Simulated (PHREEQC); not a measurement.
Consider water at 25 °C with 45 mmol/kgw Cu(NO3)2, 13 mmol/kgw HNO3 and 75 mmol/kgw FeCl3. Closed to the air; pH follows from the charge balance.

Equilibrium calculation in PHREEQC: ion-association model, phreeqc.dat.

Give the saturation index SI = log(IAP/K) of Goethite (FeOOH), Hematite (Fe2O3), Fe(OH)3(a) (Fe(OH)3), before anything precipitates. Which could form?

Goethite +3.62; Hematite +9.24; Fe(OH)3(a) -2.28. Supersaturated: Goethite, Hematite. (pH 1.75.)
